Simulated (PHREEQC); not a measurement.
PHREEQC input (ion-association model, wateq4f.dat):

```
SOLUTION_SPECIES
  PO4-3 + 3H+ = H3PO4  # constants of phreeqc.dat
    -log_k 21.721
    -delta_h -10.1 kJ
SOLUTION 1
  temp 49
  units mmol/kgw
  pH 7 charge
  Se(4) 5.8
  Na 11.77
  P 0.05
  Cl 0.17
END
```

Output (species under 1e-12 mol/kgw left out):

```
Initial solution 1.

-----------------------------Solution composition------------------------------

	Elements           Molality       Moles

	Cl                1.700e-04   1.700e-04
	Na                1.177e-02   1.177e-02
	P                 5.000e-05   5.000e-05
	Se(4)             5.800e-03   5.800e-03

----------------------------Description of solution----------------------------

                                       pH  =   9.567      Charge balance
                                       pe  =   4.000
                        Activity of water  =   1.000
                 Ionic strength (mol/kgw)  =   1.731e-02
                       Mass of water (kg)  =   1.000e+00
                 Total alkalinity (eq/kg)  =  -5.000e-05
                       Temperature (°C)  =  49.00
                  Electrical balance (eq)  =  -1.631e-13
 Percent error, 100*(Cat-|An|)/(Cat+|An|)  =  -0.00
                               Iterations  =   7
                                  Total H  = 1.110130e+02
                                  Total O  = 5.552403e+01

----------------------------Distribution of species----------------------------

                                               Log       Log       Log    mole V
   Species          Molality    Activity  Molality  Activity     Gamma  cm³/mol

   OH-             2.123e-04   1.845e-04    -3.673    -3.734    -0.061     (0)
   H+              3.044e-10   2.711e-10    -9.517    -9.567    -0.050      0.00
   H2O             5.551e+01   9.997e-01     1.744    -0.000     0.000     18.23
Cl            1.700e-04
   Cl-             1.700e-04   1.479e-04    -3.770    -3.830    -0.061     (0)
Na            1.177e-02
   Na+             1.177e-02   1.029e-02    -1.929    -1.988    -0.058     (0)
   NaHPO4-         6.586e-07   5.779e-07    -6.181    -6.238    -0.057     (0)
P             5.000e-05
   HPO4-2          4.897e-05   2.881e-05    -4.310    -4.540    -0.230     (0)
   NaHPO4-         6.586e-07   5.779e-07    -6.181    -6.238    -0.057     (0)
   PO4-3           2.463e-07   7.468e-08    -6.608    -7.127    -0.518     (0)
   H2PO4-          1.266e-07   1.111e-07    -6.898    -6.954    -0.057     (0)
Se(4)         5.800e-03
   SeO3-2          5.488e-03   3.180e-03    -2.261    -2.498    -0.237     (0)
   HSeO3-          3.124e-04   2.726e-04    -3.505    -3.565    -0.059     (0)
   H2SeO3          4.138e-11   4.155e-11   -10.383   -10.381     0.002     (0)

------------------------------Saturation indices-------------------------------

  Phase               SI** log IAP   log K(322 K,   1 atm)

  H2(g)           -27.13    -30.38   -3.25  H2
  H2O(g)           -0.94     -0.00    0.94  H2O
  Halite           -7.45     -5.82    1.63  NaCl
  O2(g)           -21.43    -24.45   -3.03  O2
  SeO2            -13.25    -21.63   -8.38  SeO2

**For a gas, SI = log10(fugacity). Fugacity = pressure * phi / 1 atm.
  For ideal gases, phi = 1.
```

Precipitation was switched off in this run. Species that the database lacks are ignored. H3PO4, which wateq4f.dat lacks, is added to it with the constant of phreeqc.dat. Away from 25 °C the constants follow the database's enthalpies or fits; those with neither stay at their 25 °C values. Rows of some solids may be left out of the saturation table. The pe isn't typed and stays at its default of 4, so the indices of metals, sulfur and redox gases mean little. Solids whose constants lack an enthalpy keep their 25 °C log K in the table.
